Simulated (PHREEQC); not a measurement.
## Alkaline etch or developer

Dissolve 0.22 mol KOH, 0.01 mol NaAlO2 and 0.0036 mol K2CO3 per kg of water at 25 °C. Closed to the air; pH follows from the charge balance.

All values are PHREEQC results (ion-association model, phreeqc.dat), not measurements.

Question: Give the saturation index SI = log(IAP/K) of Al(OH)3(a) (Al(OH)3), Gibbsite (Al(OH)3), before anything precipitates. Which could form?

Answer: Al(OH)3(a) -3.46; Gibbsite -0.77. All of them are undersaturated. (pH 13.18.)

A positive SI says that a solid can form, not how fast.
